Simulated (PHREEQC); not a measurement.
PHREEQC input (ion-association model, wateq4f.dat):

```
SOLUTION 1
  temp 25
  units mol/kgw
  pH 7 charge
  S(6) 0.306
  Si 5.7e-06
  Cu(2) 0.25
END
```

Output (species under 1e-12 mol/kgw left out):

```
Initial solution 1.

-----------------------------Solution composition------------------------------

	Elements           Molality       Moles

	Cu(2)             2.500e-01   2.500e-01
	S(6)              3.060e-01   3.060e-01
	Si                5.700e-06   5.700e-06

----------------------------Description of solution----------------------------

                                       pH  =   1.597      Charge balance
                                       pe  =   4.000
                        Activity of water  =   0.992
                 Ionic strength (mol/kgw)  =   5.236e-01
                       Mass of water (kg)  =   1.000e+00
                 Total alkalinity (eq/kg)  =  -1.120e-01
                       Temperature (°C)  =  25.00
                  Electrical balance (eq)  =   5.184e-09
 Percent error, 100*(Cat-|An|)/(Cat+|An|)  =   0.00
                               Iterations  =  14
                                  Total H  = 1.111245e+02
                                  Total O  = 5.673024e+01

----------------------------Distribution of species----------------------------

                                               Log       Log       Log    mole V
   Species          Molality    Activity  Molality  Activity     Gamma  cm³/mol

   H+              3.315e-02   2.529e-02    -1.479    -1.597    -0.118      0.00
   H2O             5.551e+01   9.921e-01     1.744    -0.003     0.000     18.07
Cu(2)         2.500e-01
   Cu+2            1.283e-01   3.161e-02    -0.892    -1.500    -0.608     (0)
   CuSO4           1.217e-01   1.373e-01    -0.915    -0.862     0.052     (0)
   CuOH+           1.917e-08   1.240e-08    -7.717    -7.907    -0.189     (0)
   Cu2(OH)2+2      2.311e-10   6.728e-11    -9.636   -10.172    -0.536     (0)
S(6)          3.060e-01
   CuSO4           1.217e-01   1.373e-01    -0.915    -0.862     0.052     (0)
   SO4-2           1.055e-01   2.127e-02    -0.977    -1.672    -0.695     (0)
   HSO4-           7.885e-02   5.229e-02    -1.103    -1.282    -0.178     (0)
Si            5.700e-06
   H4SiO4          5.700e-06   6.430e-06    -5.244    -5.192     0.052     (0)

------------------------------Saturation indices-------------------------------

  Phase               SI** log IAP   log K(298 K,   1 atm)

  Antlerite        -8.09      0.20    8.29  Cu3(OH)4SO4
  Brochantite     -13.45      1.89   15.34  Cu4(OH)6SO4
  Chalcanthite     -0.55     -3.19   -2.64  CuSO4:5H2O
  Chalcedony       -1.63     -5.18   -3.55  SiO2
  Cristobalite     -1.60     -5.18   -3.59  SiO2
  Cu(OH)2          -6.95      1.69    8.64  Cu(OH)2
  CuOCuSO4        -13.01     -1.48   11.53  CuO:CuSO4
  CuSO4            -6.18     -3.17    3.01  CuSO4
  Dioptase        -10.00     -3.50    6.50  CuSiO3:H2O
  H2(g)           -11.19    -14.34   -3.15  H2
  H2O(g)           -1.51     -0.00    1.51  H2O
  Langite         -14.91      1.88   16.79  Cu4(OH)6SO4:H2O
  O2(g)           -60.81    -63.70   -2.89  O2
  Quartz           -1.20     -5.18   -3.98  SiO2
  Silicagel        -2.17     -5.18   -3.02  SiO2
  SiO2(a)          -2.47     -5.18   -2.71  SiO2
  Tenorite         -5.93      1.69    7.62  CuO

**For a gas, SI = log10(fugacity). Fugacity = pressure * phi / 1 atm.
  For ideal gases, phi = 1.
```

Precipitation was switched off in this run. Rows of some solids may be left out of the saturation table. The pe isn't typed and stays at its default of 4, so the indices of metals, sulfur and redox gases mean little.
